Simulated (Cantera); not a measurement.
An adiabatic, constant-pressure homogeneous reactor starts with 4.00 % C2H4, 8.00 % O2, 88.0 % N2, equivalence ratio 1.5, at 1775 K and 9.87 atm.

Detailed kinetics in Cantera: GRI-Mech 3.0 (53 species, 325 reactions). GRI-Mech 3.0 was tuned for natural gas; its chemistry of ethylene as a main component is partial and can be far from experiment.

One state of this run: T (K) = 2559; x C2H4 = <1e-12; x O2 = 3.88e-5; x C2H2 = <1e-12; x OH = 0.000837; x H = 0.00152. x: mole fraction; the columns are a selection and need not sum to one.

**Question.** Which value of t (s) does it belong to?
A. 2.00e-6
B. 9.28e-6
C. 4.31e-5
D. 0.431

**Answer.** D, 0.431
